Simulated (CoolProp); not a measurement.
A single-stage vapour-compression cycle with the fluid: evaporating at 234.15 K (dew point), condensing at 303.15 K (bubble point), superheat 0 K, subcooling 0 K, compressor efficiency 0.9, no pressure losses. The same conditions are run with several fluids, on thermodynamics alone (safety and materials aside).

The numbers come from the reference Helmholtz-energy equation of state of each fluid (R404A: Lemmon 2003; R1234ze(E): Thol 2016; R115: Lemmon 2016; R1123: Akasaka 2020; R22: Kamei 1995) in CoolProp. Blends and air are pseudo-pure fits.

```tsv
fluid	cooling COP	pressure ratio	discharge temperature (K)	refrigerating effect (kJ/kg)	volumetric capacity (kJ/m³)
R404A	1.90	10.4	___	100	730
R1234ze(E)	2.11	14.9	310.9	116	269
R115	1.74	10.0	303.1	___	467
R1123	1.86	8.51	329.1	106	1360
R22	2.24	___	___	152	773
```

Question: Complete the blanks.

Answer: 
- R404A, discharge temperature (K): 318.7
- R115, refrigerating effect (kJ/kg): 55.0
- R22, pressure ratio: 10.8
- R22, discharge temperature (K): 353.7

The compression ends wet for: R115.
